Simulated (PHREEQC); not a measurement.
Make-up at 88 °C: 0.0048 mol NaHCO3, 0.00062 mol Na2CO3 and 0.25 mol KCl per kg of water. Closed to the air; pH follows from the charge balance.

Equilibrium calculation in PHREEQC: ion-association model, wateq4f.dat.

Question: Give the saturation index SI = log(IAP/K) of Halite (NaCl), Nahcolite (NaHCO3), before anything precipitates. Which could form?

Answer: Halite -4.87; Nahcolite -4.77. All of them are undersaturated. (pH 8.52.)

Away from 25 °C the constants follow the database's enthalpies or fits; those with neither stay at their 25 °C values.
